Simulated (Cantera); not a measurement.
# Gas activation for diamond growth

An isothermal, constant-pressure homogeneous reactor starts with CH4 : H2 : CO2 = 0.027 : 1 : 0.027 (molar parts), at 2450 K and 0.0263 atm.

Cantera simulation using GRI-Mech 3.0 (53 species, 325 reactions); the numbers are that mechanism's predictions, not measurements. Radical loss at walls, strong at low pressure, is not modelled.

```csv
t (s),x CH4,x H2,x CO2,x H2O2,x C2H4,x C2H6,x CH2O
6.00e-6,0.0255,0.949,0.0256,<1e-12,1.77e-9,4.93e-10,2.51e-10
1.49e-5,0.0253,0.948,0.0256,<1e-12,3.42e-8,6.54e-9,3.77e-9
3.69e-5,0.0250,0.948,0.0255,<1e-12,5.40e-7,5.21e-8,5.09e-8
9.15e-5,0.0241,0.946,0.0252,<1e-12,6.68e-6,2.89e-7,4.66e-7
0.000227,0.0221,0.940,0.0233,<1e-12,4.97e-5,1.07e-6,1.59e-6
0.000563,0.0170,0.925,0.0152,1.03e-12,0.000129,1.82e-6,2.70e-6
0.00140,0.00763,0.910,0.00236,2.00e-12,6.35e-5,6.08e-7,2.03e-6
0.00346,0.00193,0.907,0.000111,2.47e-12,8.11e-6,4.92e-8,7.52e-7
0.00859,0.000706,0.903,0.000100,2.19e-12,2.15e-6,7.85e-9,3.27e-7
0.0213,0.000370,0.899,7.76e-5,1.14e-12,9.38e-7,2.52e-9,1.54e-7
0.0529,0.000125,0.891,3.87e-5,<1e-12,2.20e-7,3.44e-10,3.47e-8
0.131,2.55e-5,0.874,1.20e-5,<1e-12,3.01e-8,1.77e-11,4.22e-9
0.325,4.19e-6,0.851,2.89e-6,<1e-12,3.92e-9,<1e-12,7.18e-10
0.806,9.76e-7,0.841,7.80e-7,<1e-12,8.45e-10,<1e-12,4.33e-10
2.00,3.39e-7,0.840,2.68e-7,<1e-12,2.82e-10,<1e-12,4.14e-10
```
x: mole fraction; the columns are a selection and need not sum to one.

Equilibrium at this temperature and pressure: CH4 3.73e-8, H2 0.840, CO2 2.08e-8, H2O2 <1e-12, C2H4 2.12e-11, C2H6 <1e-12, CH2O 4.12e-10 (gas phase only).
